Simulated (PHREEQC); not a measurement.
PHREEQC input (ion-association model, wateq4f.dat):

```
SOLUTION_MASTER_SPECIES
  An  An-  0  An  62.0  # stands for a non-complexing anion
SOLUTION_SPECIES
  An- = An-
    -log_k 0
    -gamma 3.0 0
PHASES
  Fix_H+
    H+ = H+
    -log_k 0
SOLUTION 1
  temp 25
  units mmol/kgw
  pH 7 charge
  Cl 1.77
  Ni 0.015
  S(6) 0.0018
  Cu(2) 0.0018
  Mg 0.87
  Na 100
  An 100
END
SELECTED_OUTPUT 1
  -reset false
  -pH true
  -pe true
  -ionic_strength true
  -water true
  -totals Cl Cu Mg Na Ni S Cu(1) Cu(2) S(-2) S(6)
  -molalities Hfo_wOH Hfo_wOH2+ Hfo_wO- Hfo_sOH Hfo_sOH2+ Hfo_sO- Hfo_sONi+ Hfo_wONi+ Hfo_wOMg+ Hfo_wSO4-
    Hfo_wOHSO4-2 Hfo_sOCu+ Hfo_wOCu+
  -saturation_indices Brucite Tenorite Brochantite Antlerite Atacamite Ni(OH)2 Ni4(OH)6SO4 Halite Mirabilite Epsomite
    Chalcanthite Morenosite
USER_PUNCH 1
  -headings sigma psi
  10 PUNCH EDL("sigma", "Hfo"), EDL("psi", "Hfo")
PRINT
  -reset false
USE solution 1
SURFACE 1
  Hfo_wOH 0.00105618 600 0.47
  Hfo_sOH 2.64045e-05
EQUILIBRIUM_PHASES 1
  Fix_H+ -3 HAn 10
    -force_equality true
  O2(g) -0.68 10
END
# ... the last block is repeated for the other 12 points of pH, with NaOH or the acid as the point needs
```

Selected output (columns that matter, 11 of 13 rows; pH added in front):

```
pH	mu	Cu	Mg	Na	Ni	S	si_Brucite	si_Tenorite	si_Brochantite	si_Antlerite	si_Atacamite	si_Ni(OH)2	si_Ni4(OH)6SO4	si_Halite
3	0.1044	1.7991e-06	0.00087	0.1	1.5e-05	1.3614e-08	-14.299	-7.77	-30.344	-23.142	-13.512	-10.062	-43.446	-5.5605
3.67	0.10342	1.7819e-06	0.00087	0.1	1.5e-05	1.547e-08	-12.958	-6.433	-26.267	-20.402	-11.508	-8.7208	-39.352	-5.5598
4.33	0.10314	1.5255e-06	0.00087	0.1	1.4993e-05	2.5645e-08	-11.637	-5.1802	-22.353	-17.741	-9.662	-7.4006	-35.168	-5.5596
5.67	0.10286	4.3349e-08	0.00086996	0.1	1.3653e-05	2.7966e-07	-8.9572	-4.048	-19.465	-15.986	-8.7376	-4.761	-26.251	-5.5594
6.33	0.10276	4.1509e-09	0.00086941	0.1	7.2976e-06	9.5279e-07	-7.6374	-3.7652	-19.122	-15.925	-8.8319	-3.7129	-22.846	-5.5593
7	0.10266	6.5141e-10	0.00086159	0.1	1.2249e-06	1.6226e-06	-6.3012	-3.4776	-19.079	-16.171	-8.9266	-3.1481	-21.696	-5.5592
7.67	0.10253	5.9014e-10	0.00078402	0.10014	1.1846e-07	1.7729e-06	-5.0021	-3.1869	-19.217	-16.599	-9.0151	-2.8236	-21.698	-5.5585
8.33	0.10234	2.3233e-09	0.00058936	0.10055	2.3378e-08	1.7918e-06	-3.8059	-2.5646	-18.041	-16.045	-8.4305	-2.2135	-20.571	-5.5566
9.67	0.10217	2.437e-07	0.00035709	0.10109	1.1886e-08	1.7994e-06	-1.3469	-0.5416	-12.625	-12.652	-5.7245	-0.1501	-14.993	-5.5541
10.33	0.10236	1.3051e-06	0.00033679	0.10136	1.0248e-07	1.7999e-06	-0.0655	0.1866	-11.031	-11.787	-4.928	1.0668	-11.445	-5.5531
11	0.10336	1.7586e-06	0.00033138	0.10245	2.2469e-06	1.7999e-06	1.2102	0.3135	-11.866	-12.748	-5.3448	2.1945	-8.2753	-5.5492
```

Along this series the solution becomes supersaturated in solids that the run did not let form, among them Brucite, Tenorite, Ni(OH)2. The database's constant for dissolved Cu(OH)2 is higher than later reviews accept. The oxide is taken as insoluble; below pH 4 it would dissolve.
